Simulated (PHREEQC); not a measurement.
Dissolve 0.002 mol/kgw K2CO3 and 0.028 mol/kgw KH2PO4 at 25 °C. Closed to the air; pH follows from the charge balance.

Computed with PHREEQC (ion-association model, wateq4f.dat).

Each row changes one thing in this solution. No solid was allowed to form.

```
case                                 pH  ionic strength (mol/kgw)  CO2 (mol/kgw)  HCO3- (mol/kgw)  CO3-2 (mol/kgw)
--------------------------------  -----  ------------------------  -------------  ---------------  ---------------
as made                            6.09                    0.0350        0.00122         0.000784          7.37e-8
K2CO3 from 0.002 to 0.02 mol/kgw   7.38                    0.0873     (withheld)           0.0186          4.17e-5
diluted 10-fold with water         6.22                   0.00351     (withheld)          8.82e-5          8.32e-9
KH2PO4 left out                   10.68                   0.00548        2.26e-8         0.000521       (withheld)
0.004 mol/kgw NaCl added           6.08                    0.0390        0.00122         0.000777          7.29e-8
K2CO3 from 0.002 to 0.01 mol/kgw   6.81                    0.0593        0.00220          0.00780          4.29e-6
```

**Question.** Complete the blanks.

**Answer.** 
- K2CO3 from 0.002 to 0.02 mol/kgw, CO2 (mol/kgw): 0.00136
- diluted 10-fold with water, CO2 (mol/kgw): 0.000112
- KH2PO4 left out, CO3-2 (mol/kgw): 0.00148

H3PO4, which wateq4f.dat lacks, is added to it with the constant of phreeqc.dat.
